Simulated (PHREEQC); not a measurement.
0.1 mol of Vivianite (Fe3(PO4)2:8H2O) is brought to equilibrium with 1 kg of water holding 160 mmol/kgw NaCl, at 25 °C under several pressures of CO2. No oxygen is let in. Solids allowed: Vivianite, Siderite, Halite. Others were left out.

The numbers come from PHREEQC with the ion-association model, phreeqc.dat.

| log pCO2 (atm) | pH | dissolved Fe (mol/kgw) | dissolved P (mol/kgw) | CO2 (mol/kgw) | H2PO4- (mol/kgw) | Fe+2 (mol/kgw) |
|---|---|---|---|---|---|---|
| -5 | 7.75 | 1.75e-5 | 1.16e-5 | 3.28e-7 | 1.15e-6 | 1.61e-5 |
| -4.5 | 7.44 | 2.40e-5 | 1.60e-5 | 1.04e-6 | ? | 2.21e-5 |
| -4 | 7.15 | 3.38e-5 | 2.25e-5 | 3.28e-6 | 6.86e-6 | 3.11e-5 |
| -3.5 | ? | 4.89e-5 | 3.26e-5 | 1.04e-5 | ? | 4.50e-5 |
| -3 | 6.58 | 7.30e-5 | 4.87e-5 | 3.28e-5 | 2.97e-5 | 6.69e-5 |
| -2.5 | 6.30 | 0.000113 | 7.52e-5 | 0.000104 | 5.55e-5 | 0.000103 |
| -2 | 6.03 | 0.000180 | 0.000120 | 0.000328 | 9.90e-5 | 0.000163 |
| -1.5 | 5.75 | 0.000294 | 0.000196 | ? | 0.000171 | 0.000262 |
| -1 | 5.48 | 0.000490 | 0.000327 | 0.00328 | 0.000289 | 0.000425 |
| -0.5 | 5.21 | 0.000831 | 0.000554 | 0.0103 | 0.000480 | 0.000693 |
| 0 | 4.95 | 0.00144 | 0.000958 | 0.0326 | 0.000787 | 0.00113 |

**Question.** What belongs in the gaps?

**Answer.** 
- -4.5, H2PO4- (mol/kgw): 2.90e-6
- -3.5, pH: 6.86
- -3.5, H2PO4- (mol/kgw): 1.49e-5
- -1.5, CO2 (mol/kgw): 0.00104
